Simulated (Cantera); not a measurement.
Input: 1 mol Si, a varied amount of CO2, 15 mol H2, at 3.50 Pa.

Cantera equilibrium calculation (NASA polynomials, part measured and part estimated; ideal gas, pure solids and liquids). Candidate condensed phases: C, C6H6, C7H8, C8H18, H2O, Si, SiC, SiO2; 123 gas species. Mutual solubility and eutectic melting of coexisting phases are not modelled. Kinetics and transport are ignored.

What condenses at these points (T in K, n(CO2) in mol): (1698, 0.2); (1998, 0.5); (1948, 0.5); (1723, 0.2); (1723, 0.5); (1698, 0.4)?


```csv
T (K),n(CO2) in mol,condensed phases,Si condensed (%)
1698,0.2,Si + SiC,31.2
1998,0.5,gas only,0.0
1948,0.5,gas only,0.0
1723,0.2,SiC,17.2
1723,0.5,SiC,16.5
1698,0.4,SiC,23.0
```
